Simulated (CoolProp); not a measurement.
Values from CoolProp's reference Helmholtz-energy equation of state, Akasaka 2012.

Problem. Give the vapour pressure (bar), liquid density (kg/m³), vapour density (kg/m³), enthalpy of vaporisation (kJ/kg) of saturated CF3OCH3 (HFE-143m) at 303, 347.4 K.

Solution. 
| T (K) | p (bar) | liquid density (kg/m³) | vapour density (kg/m³) | enthalpy of vaporisation (kJ/kg) |
|---|---|---|---|---|
| 303 | 6.60 | 1080 | 31.6 | 174 |
| 347.4 | 19.6 | 886 | 106 | 121 |
